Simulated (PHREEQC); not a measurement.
PHREEQC input (ion-association model, phreeqc.dat):

```
SOLUTION 1
  temp 25
  units mol/kgw
  pH 7 charge
  P 0.015
  Na 0.03
  F 0.01
END
```

Output (species under 1e-12 mol/kgw left out):

```
Initial solution 1.

-----------------------------Solution composition------------------------------

	Elements           Molality       Moles

	F                 1.000e-02   1.000e-02
	Na                3.000e-02   3.000e-02
	P                 1.500e-02   1.500e-02

----------------------------Description of solution----------------------------

                                       pH  =   6.674      Charge balance
                                       pe  =   4.000
    Specific Conductance (µS/cm,  25°C)  = 2476
                        Density (g/cm³)  =   0.99904
                               Volume (L)  =   1.00329
                        Activity of water  =   0.999
                 Ionic strength (mol/kgw)  =   3.460e-02
                       Mass of water (kg)  =   1.000e+00
                 Total alkalinity (eq/kg)  =   5.000e-03
                       Temperature (°C)  =  25.00
                  Electrical balance (eq)  =  -1.809e-12
 Percent error, 100*(Cat-|An|)/(Cat+|An|)  =  -0.00
                               Iterations  =   6
                                  Total H  = 1.110374e+02
                                  Total O  = 5.556622e+01

----------------------------Distribution of species----------------------------

                                               Log       Log       Log    mole V
   Species          Molality    Activity  Molality  Activity     Gamma  cm³/mol

   H+              2.437e-07   2.116e-07    -6.613    -6.674    -0.061      0.00
   OH-             5.720e-08   4.778e-08    -7.243    -7.321    -0.078     -3.93
   H2O             5.551e+01   9.991e-01     1.744    -0.000     0.000     18.07
F             1.000e-02
   F-              9.879e-03   8.252e-03    -2.005    -2.083    -0.078     -1.17
   NaF             1.184e-04   1.193e-04    -3.927    -3.923     0.003      7.26
   HF              2.598e-06   2.619e-06    -5.585    -5.582     0.003     12.50
   HF2-            9.849e-08   8.293e-08    -7.007    -7.081    -0.075     22.21
Na            3.000e-02
   Na+             2.974e-02   2.513e-02    -1.527    -1.600    -0.073     -1.26
   NaHPO4-         1.437e-04   1.219e-04    -3.843    -3.914    -0.071     35.99
   NaF             1.184e-04   1.193e-04    -3.927    -3.923     0.003      7.26
P             1.500e-02
   H2PO4-          9.997e-03   8.482e-03    -2.000    -2.071    -0.071     33.39
   HPO4-2          4.859e-03   2.488e-03    -2.313    -2.604    -0.291      7.29
   NaHPO4-         1.437e-04   1.219e-04    -3.843    -3.914    -0.071     35.99
   H3PO4           2.622e-07   2.643e-07    -6.581    -6.578     0.003     47.41
   PO4-3           2.573e-08   5.300e-09    -7.590    -8.276    -0.686    -21.96

------------------------------Saturation indices-------------------------------

  Phase               SI** log IAP   log K(298 K,   1 atm)

  H2(g)           -21.40    -24.50   -3.10  H2
  H2O(g)           -1.50     -0.00    1.50  H2O
  O2(g)           -40.49    -43.38   -2.89  O2

**For a gas, SI = log10(fugacity). Fugacity = pressure * phi / 1 atm.
  For ideal gases, phi = 1.
```

Precipitation was switched off in this run. Complexes and solids missing from the database can't appear. Rows of some solids may be left out of the saturation table. The pe isn't typed and stays at its default of 4, so the indices of metals, sulfur and redox gases mean little.
